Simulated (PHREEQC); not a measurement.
PHREEQC input (ion-association model, phreeqc.dat):

```
SOLUTION 1
  temp 25
  units mol/kgw
  pH 7 charge
  Cl 0.00534
  Cu(2) 0.0025
  S(6) 0.2
  K 0.00034
  C(4) 0.0041
END
```

Output (species under 1e-12 mol/kgw left out):

```
Initial solution 1.

-----------------------------Solution composition------------------------------

	Elements           Molality       Moles

	C(4)              4.100e-03   4.100e-03
	Cl                5.340e-03   5.340e-03
	Cu(2)             2.500e-03   2.500e-03
	K                 3.400e-04   3.400e-04
	S(6)              2.000e-01   2.000e-01

----------------------------Description of solution----------------------------

                                       pH  =   0.746      Charge balance
                                       pe  =   4.000
    Specific Conductance (µS/cm,  25°C)  = 70926
                        Density (g/cm³)  =   1.00944
                               Volume (L)  =   1.01062
                        Activity of water  =   0.993
                 Ionic strength (mol/kgw)  =   2.611e-01
                       Mass of water (kg)  =   1.000e+00
                 Total alkalinity (eq/kg)  =  -4.000e-01
                       Total CO2 (mol/kg)  =   4.100e-03
                       Temperature (°C)  =  25.00
                  Electrical balance (eq)  =   2.536e-12
 Percent error, 100*(Cat-|An|)/(Cat+|An|)  =   0.00
                               Iterations  =  10
                                  Total H  = 1.114124e+02
                                  Total O  = 5.631442e+01

----------------------------Distribution of species----------------------------

                                               Log       Log       Log    mole V
   Species          Molality    Activity  Molality  Activity     Gamma  cm³/mol

   H+              2.281e-01   1.796e-01    -0.642    -0.746    -0.104      0.00
   H2O             5.551e+01   9.925e-01     1.744    -0.003     0.000     18.07
C(4)          4.100e-03
   CO2             4.099e-03   4.353e-03    -2.387    -2.361     0.026     34.43
   (CO2)2          3.276e-07   3.479e-07    -6.485    -6.459     0.026     68.87
   HCO3-           1.466e-08   1.070e-08    -7.834    -7.971    -0.137     25.73
   CuHCO3+         3.857e-09   2.843e-09    -8.414    -8.546    -0.133     (0)
Cl            5.340e-03
   Cl-             5.332e-03   3.710e-03    -2.273    -2.431    -0.158     18.52
   CuCl+           7.582e-06   5.295e-06    -5.120    -5.276    -0.156      1.24
   CuCl2           9.935e-09   1.055e-08    -8.003    -7.977     0.026     31.02
Cu(2)         2.500e-03
   Cu+2            1.753e-03   5.302e-04    -2.756    -3.276    -0.519    -25.67
   CuSO4           7.392e-04   7.850e-04    -3.131    -3.105     0.026     13.09
   CuCl+           7.582e-06   5.295e-06    -5.120    -5.276    -0.156      1.24
   CuCl2           9.935e-09   1.055e-08    -8.003    -7.977     0.026     31.02
   CuHCO3+         3.857e-09   2.843e-09    -8.414    -8.546    -0.133     (0)
   CuOH+           4.195e-11   2.929e-11   -10.377   -10.533    -0.156     (0)
K             3.400e-04
   K+              3.243e-04   2.243e-04    -3.489    -3.649    -0.160      9.39
   KSO4-           1.565e-05   1.143e-05    -4.805    -4.942    -0.137     34.56
S(6)          2.000e-01
   HSO4-           1.719e-01   1.267e-01    -0.765    -0.897    -0.133     40.71
   SO4-2           2.740e-02   7.252e-03    -1.562    -2.140    -0.577     16.32
   CuSO4           7.392e-04   7.850e-04    -3.131    -3.105     0.026     13.09
   KSO4-           1.565e-05   1.143e-05    -4.805    -4.942    -0.137     34.56

------------------------------Saturation indices-------------------------------

  Phase               SI** log IAP   log K(298 K,   1 atm)

  CO2(g)           -0.89     -2.36   -1.47  CO2
  H2(g)            -9.54    -12.64   -3.10  H2
  H2O(g)           -1.51     -0.00    1.50  H2O
  O2(g)           -64.21    -67.10   -2.89  O2
  Sylvite          -6.98     -6.08    0.90  KCl

**For a gas, SI = log10(fugacity). Fugacity = pressure * phi / 1 atm.
  For ideal gases, phi = 1.
```

This is a speciation only: nothing precipitates in the calculation. Species that the database lacks are ignored. Rows of some solids may be left out of the saturation table. The pe isn't typed and stays at its default of 4, so the indices of metals, sulfur and redox gases mean little.
